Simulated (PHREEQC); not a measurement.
PHREEQC input (Pitzer model, pitzer.dat):

```
SOLUTION 1
  temp 20
  units mol/kgw
  pH 7 charge
  S(6) 0.361
  Na 0.6
  K 0.122
END
```

Output:

```
Initial solution 1.

-----------------------------Solution composition------------------------------

	Elements           Molality       Moles

	K                 1.220e-01   1.220e-01
	Na                6.000e-01   6.000e-01
	S(6)              3.610e-01   3.610e-01

----------------------------Description of solution----------------------------

                                       pH  =   7.395      Charge balance
                                       pe  =   4.000
    Specific Conductance (µS/cm,  20°C)  = 41625
                        Density (g/cm³)  =   1.04332
                               Volume (L)  =   1.00951
                        Activity of water  =   0.986
                 Ionic strength (mol/kgw)  =   1.083e+00
                       Mass of water (kg)  =   1.000e+00
                 Total alkalinity (eq/kg)  =   2.231e-17
                       Temperature (°C)  =  20.00
                  Electrical balance (eq)  =  -1.454e-11
 Percent error, 100*(Cat-|An|)/(Cat+|An|)  =  -0.00
                               Iterations  =  10
                         Gamma iterations  =   4
                      Osmotic coefficient  =   0.70187
                         Density of water  =   0.99820
                                  Total H  = 1.110124e+02
                                  Total O  = 5.695022e+01

----------------------------Distribution of species----------------------------

                                                    MacInnes  MacInnes
                                MacInnes       Log       Log       Log    mole V
   Species          Molality    Activity  Molality  Activity     Gamma  cm³/mol

   OH-             2.799e-07   1.677e-07    -6.553    -6.775    -0.222     -2.24
   H+              8.529e-08   4.026e-08    -7.069    -7.395    -0.326      0.00
   H2O             5.551e+01   9.864e-01     1.744    -0.006     0.000     18.05
K             1.220e-01
   K+              1.220e-01   6.152e-02    -0.914    -1.211    -0.297      9.73
Na            6.000e-01
   Na+             6.000e-01   3.182e-01    -0.222    -0.497    -0.275     -0.49
S(6)          3.610e-01
   SO4-2           3.610e-01   3.381e-02    -0.442    -1.471    -1.028     18.89
   HSO4-           1.946e-07   1.130e-07    -6.711    -6.947    -0.236     40.74

------------------------------Saturation indices-------------------------------

  Phase               SI** log IAP   log K(293 K,   1 atm)

  Arcanite         -1.94     -3.89   -1.95  K2SO4
  Glaserite        -3.19     -7.07   -3.88  NaK3(SO4)2
  H2O(g)           -1.64     -0.01    1.63  H2O
  Mirabilite       -1.06     -2.53   -1.46  Na2SO4:10H2O
  Misenite        -53.55    -64.36  -10.81  K8H6(SO4)7
  Thenardite       -2.19     -2.47   -0.28  Na2SO4

**For a gas, SI = log10(fugacity). Fugacity = pressure * phi / 1 atm.
  For ideal gases, phi = 1.
```

Precipitation was switched off in this run. Rows of some solids may be left out of the saturation table. The pe isn't typed and stays at its default of 4, so the indices of metals, sulfur and redox gases mean little.
